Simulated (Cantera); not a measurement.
**Cu₂O + CO + N₂ + C (carbothermic reduction)**

Feed: 1 mol Cu₂O, 14 mol CO, 3.1 mol N₂, 0.47 mol C, equilibrated at 0.100 bar.

These are equilibrium values from Cantera (NASA tables, ideal gas, pure condensed phases), not measurements of a reactor. Candidate condensed phases: C, Cu, CuO, Cu₂O; 27 gas species. Kinetics and transport are ignored.

```tsv
T (K)	x CO	x N₂	x Cu	x CO₂	x Cu₂	x O	n Cu(s)	n Cu(l)
1350	0.793	0.176	4.89e-6	0.0302	6.42e-10	<1e-12	2.00	0
1450	0.793	0.176	3.44e-5	0.0302	9.64e-9	1.72e-12	0	2.00
1550	0.793	0.176	0.000186	0.0302	9.94e-8	3.01e-11	0	2.00
1650	0.793	0.176	0.000812	0.0301	7.62e-7	3.71e-10	0	1.99
1750	0.791	0.176	0.00299	0.0301	4.58e-6	3.43e-9	0	1.95
1850	0.786	0.175	0.00950	0.0299	2.25e-5	2.50e-8	0	1.83
1950	0.772	0.172	0.0267	0.0294	9.27e-5	1.48e-7	0	1.51
2050	0.739	0.164	0.0677	0.0281	0.000330	7.35e-7	0	0.711
2150	0.713	0.158	0.101	0.0271	0.000433	3.15e-6	0	0
2250	0.713	0.158	0.102	0.0271	0.000267	1.18e-5	0	0
2350	0.712	0.158	0.102	0.0270	0.000171	3.96e-5	0	0
2450	0.712	0.158	0.102	0.0269	0.000113	0.000120	0	0
2550	0.713	0.158	0.102	0.0265	7.75e-5	0.000328	0	0
```
x: gas mole fraction; n: condensed amount in mol.

At 1350 K the condensed part is Cu(s). From 1450 K to 2050 K the condensed part is Cu(l). From 2150 K to 2550 K nothing is condensed. The main Cu-bearing gas is Cu throughout.
